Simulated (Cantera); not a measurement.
Cantera run:

```python
import numpy as np
import cantera as ct

gas_names = """
    O2 S2
""".split()
cond_names = """
    Fe(a) FeO(s) FeS(c) Fe2O3(s) Fe2S3O12(s) Fe3O4(s)
""".split()


# ... load() reads the species with a 1 bar reference pressure and builds the phases ...
species = {s.name: s for s in load("nasa_gas.yaml", gas_names) + load("nasa_condensed.yaml", cond_names)}
T = 1100
g = {n: (s.thermo.h(T) - T * s.thermo.s(T)) / (ct.gas_constant * T * np.log(10)) for n, s in species.items()}
valid = cond_names  # the entries whose range holds T


def stable(la, lb):
    # potentials (over RT ln 10) of the two non-metals from log10 p(O2) and log10 p(S2) in bar
    mu = {}
    mu["O"] = (g["O2"] + la) / 2
    mu["S"] = (g["S2"] + lb) / 2
    cost = {}
    for n in valid:
        c = species[n].composition
        cost[n] = (g[n] - sum(c.get(e, 0) * m for e, m in mu.items())) / c["Fe"]
    return min(cost, key=cost.get)


results = []
for lb in [0, -1, -2, -3, -4, -5, -6, -7, -8, -9, -10, -11, -12, -13]:
    row = [stable(la, lb) for la in [-38, -35.8, -33.7, -31.5, -29.3, -27.2, -25, -22.8, -20.7, -18.5, -16.3, -14.2, -12, -9.8, -7.7, -5.5, -3.3, -1.2, 1]]
    results.append(row)
    print(f"{lb:6.1f}  " + " ".join(f"{valid.index(n):x}" for n in row))
print("key: " + ", ".join(f"{i:x} {n}" for i, n in enumerate(valid)))
```

Result:

```
   0.0  2 2 2 2 2 2 2 2 2 2 2 2 2 5 4 4 4 4 4
  -1.0  2 2 2 2 2 2 2 2 2 2 2 2 5 5 4 4 4 4 4
  -2.0  2 2 2 2 2 2 2 2 2 2 2 2 5 5 4 4 4 4 4
  -3.0  2 2 2 2 2 2 2 2 2 2 2 2 5 5 3 4 4 4 4
  -4.0  2 2 2 2 2 2 2 2 2 2 2 5 5 5 3 4 4 4 4
  -5.0  2 2 2 2 2 2 2 2 2 2 2 5 5 5 3 4 4 4 4
  -6.0  2 2 2 2 2 2 2 2 2 2 1 5 5 5 3 4 4 4 4
  -7.0  2 2 2 2 2 2 2 2 2 2 1 5 5 5 3 4 4 4 4
  -8.0  2 2 2 2 2 2 2 2 2 2 1 5 5 5 3 4 4 4 4
  -9.0  0 0 0 0 0 0 0 0 0 1 1 5 5 5 3 4 4 4 4
 -10.0  0 0 0 0 0 0 0 0 0 1 1 5 5 5 3 3 4 4 4
 -11.0  0 0 0 0 0 0 0 0 0 1 1 5 5 5 3 3 4 4 4
 -12.0  0 0 0 0 0 0 0 0 0 1 1 5 5 5 3 3 4 4 4
 -13.0  0 0 0 0 0 0 0 0 0 1 1 5 5 5 3 3 4 4 4
key: 0 Fe(a), 1 FeO(s), 2 FeS(c), 3 Fe2O3(s), 4 Fe2S3O12(s), 5 Fe3O4(s)
```

Standard-state values (1 bar) from the NASA 1993 polynomials, evaluated with Cantera. FeO, FeS: taken at fixed stoichiometry. Part of the grid cannot be reached: there another gas would pass 10 bar, or a non-metal would condense.
